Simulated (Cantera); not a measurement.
Input: 1 mol SF6, 3.1 mol O2, held at 0.203 Torr.

Cantera equilibrium calculation (NASA polynomials, part measured and part estimated; ideal gas, pure solids and liquids). Candidate condensed phases: S; 25 gas species. The tables' values for SOF2, SF3 are old estimates; treat these amounts as uncertain. Kinetics and transport are ignored.

x: gas mole fraction; nothing condenses.

```tsv
T (K)	x O2	x F	x SF6	x SO2F2	x SOF2	x SO2
1073	0.675	0.0997	0.201	0.0249	9.58e-6	2.08e-8
1098	0.638	0.144	0.181	0.0361	2.46e-5	7.05e-8
1123	0.591	0.202	0.156	0.0505	6.03e-5	2.29e-7
1148	0.532	0.274	0.125	0.0682	0.000141	7.24e-7
1173	0.466	0.355	0.0896	0.0880	0.000314	2.24e-6
1198	0.400	0.436	0.0542	0.108	0.000654	6.88e-6
1223	0.346	0.502	0.0252	0.124	0.00125	2.13e-5
1248	0.315	0.541	0.00848	0.132	0.00213	6.71e-5
1273	0.303	0.555	0.00226	0.135	0.00332	0.000210
1298	0.299	0.560	(withheld)	0.134	0.00488	(withheld)
1323	0.298	0.562	0.000140	0.130	0.00692	0.00184
1348	0.297	0.564	(withheld)	0.124	0.00943	(withheld)
1373	0.293	0.570	9.61e-6	0.112	0.0121	0.0120
```

Fill in the missing entries.


- 1348, x SF6: 3.62e-5
- 1348, x SO2: 0.00494
- 1298, x SF6: 0.000559
- 1298, x SO2: 0.000638
